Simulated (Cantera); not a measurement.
A perfectly stirred reactor is fed with CH₄ : O₂ : N₂ = 1 : 3.77 : 14.2 (molar parts), equivalence ratio 0.53, at 7500 Torr; it is adiabatic with a 500 K inlet, and is followed from long to short residence time, starting on the burning branch (τ in s: 0.04, 0.02, 0.01, 0.0051, 0.0026, 0.0013, 0.00065, 0.00033, 0.00016, 8.2e-05, 4.1e-05, 2.1e-05, 1e-05).

Cantera simulation using GRI-Mech 3.0 (53 species, 325 reactions); the numbers are that mechanism's predictions, not measurements.

x: mole fraction; the columns are a selection and need not sum to one.

| τ (s) | T (K) | x CH₄ | x O₂ | x CO | x NO | x CH₂O | x H₂O₂ |
|---|---|---|---|---|---|---|---|
| 0.040 | 1695 | 1.47e-5 | 0.0933 | 0.000166 | 2.70e-6 | ___ | 1.27e-7 |
| 0.020 | 1694 | 2.49e-5 | 0.0934 | 0.000285 | 2.36e-6 | ___ | 1.69e-7 |
| 0.010 | 1692 | 4.20e-5 | 0.0935 | 0.000490 | 2.18e-6 | ___ | 2.29e-7 |
| 0.0051 | 1688 | 7.02e-5 | 0.0938 | 0.000836 | 2.04e-6 | ___ | 3.14e-7 |
| 0.0026 | 1682 | 0.000120 | 0.0942 | 0.00145 | 1.84e-6 | ___ | 4.39e-7 |
| 0.0013 | 1669 | 0.000222 | 0.0950 | 0.00267 | 1.48e-6 | ___ | 6.47e-7 |
| 0.00065 | 1638 | 0.000508 | 0.0971 | 0.00574 | 8.69e-7 | ___ | 1.15e-6 |
| 0.00033 | 500 | 0.0527 | 0.199 | <1e-12 | <1e-12 | <1e-12 | <1e-12 |
| 0.00016 | 500 | 0.0527 | 0.199 | <1e-12 | <1e-12 | <1e-12 | <1e-12 |
| 8.2e-5 | 500 | 0.0527 | 0.199 | <1e-12 | <1e-12 | <1e-12 | <1e-12 |
| 4.1e-5 | 500 | 0.0527 | 0.199 | <1e-12 | <1e-12 | <1e-12 | <1e-12 |
| 2.1e-5 | 500 | 0.0527 | 0.199 | <1e-12 | <1e-12 | <1e-12 | <1e-12 |
| 1.0e-5 | 500 | 0.0527 | 0.199 | <1e-12 | <1e-12 | <1e-12 | <1e-12 |

**Question.** Complete the blanks.

**Answer.** 
- 0.040, x CH₂O: 1.44e-6
- 0.020, x CH₂O: 2.48e-6
- 0.010, x CH₂O: 4.26e-6
- 0.0051, x CH₂O: 7.29e-6
- 0.0026, x CH₂O: 1.28e-5
- 0.0013, x CH₂O: 2.42e-5
- 0.00065, x CH₂O: 5.66e-5
